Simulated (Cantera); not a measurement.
**Reactions in the system H-N-Nb-O**

Standard-state values (1 bar) from the NASA 1993 polynomials, evaluated with Cantera. Values are per mole of reaction as written; species without (g) are pure solids or liquids, kept so even where they would boil at 1 bar. NbO: taken at fixed stoichiometry.

NH3(g) + NbO2(g) → NbO + NO(g) + 3 H(g)

```json
[
 {"T (K)": "300", "ΔH° (kJ)": "571.6", "ΔS° (J/K)": "135.6", "ΔG° (kJ)": "531.0", "log10 K": "-92.45"},
 {"T (K)": "948", "ΔH° (kJ)": "599.9", "ΔS° (J/K)": "187.8", "ΔG° (kJ)": "421.9", "log10 K": "-23.25"},
 {"T (K)": "1048", "ΔH° (kJ)": "603.5", "ΔS° (J/K)": "191.4", "ΔG° (kJ)": "403.0", "log10 K": "-20.08"},
 {"T (K)": "1148", "ΔH° (kJ)": "607.0", "ΔS° (J/K)": "194.5", "ΔG° (kJ)": "383.7", "log10 K": "-17.46"},
 {"T (K)": "1248", "ΔH° (kJ)": "610.4", "ΔS° (J/K)": "197.3", "ΔG° (kJ)": "364.1", "log10 K": "-15.24"},
 {"T (K)": "1348", "ΔH° (kJ)": "613.6", "ΔS° (J/K)": "199.9", "ΔG° (kJ)": "344.2", "log10 K": "-13.34"},
 {"T (K)": "1448", "ΔH° (kJ)": "616.8", "ΔS° (J/K)": "202.2", "ΔG° (kJ)": "324.1", "log10 K": "-11.69"},
 {"T (K)": "1548", "ΔH° (kJ)": "620.0", "ΔS° (J/K)": "204.3", "ΔG° (kJ)": "303.8", "log10 K": "-10.25"},
 {"T (K)": "1648", "ΔH° (kJ)": "623.1", "ΔS° (J/K)": "206.2", "ΔG° (kJ)": "283.3", "log10 K": "-8.98"},
 {"T (K)": "1748", "ΔH° (kJ)": "626.1", "ΔS° (J/K)": "208.0", "ΔG° (kJ)": "262.6", "log10 K": "-7.85"},
 {"T (K)": "1848", "ΔH° (kJ)": "629.1", "ΔS° (J/K)": "209.7", "ΔG° (kJ)": "241.7", "log10 K": "-6.83"}
]
```
